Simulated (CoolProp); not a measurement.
The fluid at 298.15 K and 10.8 MPa is throttled through a valve to 3.1 MPa with no heat exchange. The same conditions are run with several fluids, on thermodynamics alone (safety and materials aside).

Values from CoolProp's reference Helmholtz-energy equation of state of each fluid (R245fa: Akasaka 2015; carbonyl sulfide: Lemmon 2006; C3F8 (R218): Lemmon 2006; tetrahydrofuran: Fiedler 2023; acetone: Lemmon 2006).

```json
[
 {"fluid": "R245fa", "temperature change (K)": "+1.9", "final density (kg/m³)": "___"},
 {"fluid": "carbonyl sulfide", "temperature change (K)": "___", "final density (kg/m³)": "___"},
 {"fluid": "C3F8 (R218)", "temperature change (K)": "+0.2", "final density (kg/m³)": "___"},
 {"fluid": "tetrahydrofuran", "temperature change (K)": "___", "final density (kg/m³)": "___"},
 {"fluid": "acetone", "temperature change (K)": "___", "final density (kg/m³)": "785"}
]
```

Task: What belongs in the gaps?

Result: 
- R245fa, final density (kg/m³): 1340
- carbonyl sulfide, temperature change (K): +1.2
- carbonyl sulfide, final density (kg/m³): 994
- C3F8 (R218), final density (kg/m³): 1360
- tetrahydrofuran, temperature change (K): +3.2
- tetrahydrofuran, final density (kg/m³): 881
- acetone, temperature change (K): +2.7
